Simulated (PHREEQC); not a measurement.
PHREEQC input (ion-association model, phreeqc.dat):

```
SOLUTION 1
  temp 25
  units mol/kgw
  pH 7 charge
  F 0.638
  N(-3) 0.13
  Si 0.059
END
```

Output:

```
Initial solution 1.

-----------------------------Solution composition------------------------------

	Elements           Molality       Moles

	F                 6.380e-01   6.380e-01
	N(-3)             1.300e-01   1.300e-01
	Si                5.900e-02   5.900e-02

----------------------------Description of solution----------------------------

                                       pH  =   1.830      Charge balance
                                       pe  =   4.000
    Specific Conductance (µS/cm,  25°C)  = 13394
                        Density (g/cm³)  =   1.00510
                               Volume (L)  =   1.01124
                        Activity of water  =   0.992
                 Ionic strength (mol/kgw)  =   2.076e-01
                       Mass of water (kg)  =   1.000e+00
                 Total alkalinity (eq/kg)  =  -5.080e-01
                       Temperature (°C)  =  25.00
                  Electrical balance (eq)  =  -8.257e-15
 Percent error, 100*(Cat-|An|)/(Cat+|An|)  =  -0.00
                               Iterations  =   9
                                  Total H  = 1.118044e+02
                                  Total O  = 5.550622e+01

----------------------------Distribution of species----------------------------

                                               Log       Log       Log    mole V
   Species          Molality    Activity  Molality  Activity     Gamma  cm³/mol

   H+              1.859e-02   1.480e-02    -1.731    -1.830    -0.099      0.00
   OH-             9.635e-13   6.782e-13   -12.016   -12.169    -0.152     -3.48
   H2O             5.551e+01   9.919e-01     1.744    -0.004     0.000     18.07
F             6.380e-01
   HF              2.388e-01   2.505e-01    -0.622    -0.601     0.021     12.50
   SiF6-2          5.900e-02   1.735e-02    -1.229    -1.761    -0.532     44.17
   F-              1.603e-02   1.128e-02    -1.795    -1.948    -0.152     -0.92
   HF2-            1.456e-02   1.085e-02    -1.837    -1.965    -0.128     22.46
H(0)          2.958e-15
   H2              1.479e-15   1.551e-15   -14.830   -14.809     0.021     28.61
N(-3)         1.300e-01
   NH4+            1.300e-01   8.807e-02    -0.886    -1.055    -0.169     18.25
   NH3             3.232e-09   3.390e-09    -8.491    -8.470     0.021     24.42
O(0)          0.000e+00
   O2              0.000e+00   0.000e+00   -62.789   -62.769     0.021     30.40
Si            5.900e-02
   SiF6-2          5.900e-02   1.735e-02    -1.229    -1.761    -0.532     44.17
   H4SiO4          1.066e-13   1.118e-13   -12.972   -12.951     0.021     52.08
   H3SiO4-         1.557e-21   1.114e-21   -20.808   -20.953    -0.145     28.37
   H2SiO4-2        1.672e-32   5.119e-33   -31.777   -32.291    -0.514     (0)

------------------------------Saturation indices-------------------------------

  Phase               SI** log IAP   log K(298 K,   1 atm)

  Chalcedony       -9.39    -12.94   -3.55  SiO2
  H2(g)           -11.71    -14.81   -3.10  H2
  H2O(g)           -1.51     -0.00    1.50  H2O
  NH3(g)          -10.27     -8.47    1.80  NH3
  O2(g)           -59.88    -62.77   -2.89  O2
  Quartz           -8.96    -12.94   -3.98  SiO2
  SiO2(a)         -10.23    -12.94   -2.71  SiO2

**For a gas, SI = log10(fugacity). Fugacity = pressure * phi / 1 atm.
  For ideal gases, phi = 1.
```

No solid was allowed to form. Complexes and solids missing from the database can't appear. SiF6-2 is the database's only silicon fluoride. Rows of some solids may be left out of the saturation table. The pe isn't typed and stays at its default of 4, so the indices of metals, sulfur and redox gases mean little. The printed conductance leaves out ions that have no diffusion coefficient in the database.
